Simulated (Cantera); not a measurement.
**Stirred combustor or abatement burner**

A perfectly stirred reactor is fed with C2H4 : O2 : N2 = 1 : 6.12 : 23 (molar parts), equivalence ratio 0.49, at 5.40 bar; it is adiabatic with a 748 K inlet, and is followed from long to short residence time, starting on the burning branch (τ in s: 0.21, 0.07, 0.024, 0.0082, 0.0028, 0.00096, 0.00033, 0.00011, 3.8e-05, 1.3e-05).

Cantera simulation using GRI-Mech 3.0 (53 species, 325 reactions); the numbers are that mechanism's predictions, not measurements. GRI-Mech 3.0 was tuned for natural gas; its chemistry of ethylene as a main component is partial and can be far from experiment.

```csv
τ (s),T (K),x C2H4,x O2,x O,x N2O,x CH2,x C2H,x H2O
0.21,1945,6.98e-7,0.103,6.81e-5,6.46e-7,1.22e-9,4.14e-10,0.0660
0.070,1944,1.88e-6,0.103,8.26e-5,7.63e-7,3.60e-9,1.13e-9,0.0659
0.024,1942,4.44e-6,0.103,0.000118,1.04e-6,1.01e-8,2.71e-9,0.0658
0.0082,1938,9.43e-6,0.103,0.000200,1.57e-6,2.77e-8,5.81e-9,0.0656
0.0028,1929,1.86e-5,0.104,0.000370,2.30e-6,7.44e-8,1.13e-8,0.0653
0.00096,1913,3.55e-5,0.104,0.000691,2.83e-6,1.96e-7,2.01e-8,0.0648
0.00033,1884,6.81e-5,0.105,0.00124,2.81e-6,5.10e-7,3.29e-8,0.0640
0.00011,1828,0.000144,0.107,0.00204,2.32e-6,1.37e-6,4.93e-8,0.0627
3.8e-5,1729,0.000381,0.113,0.00249,1.55e-6,3.57e-6,6.52e-8,0.0609
1.3e-5,748,0.0332,0.203,<1e-12,<1e-12,<1e-12,<1e-12,<1e-12
```
x: mole fraction; the columns are a selection and need not sum to one.
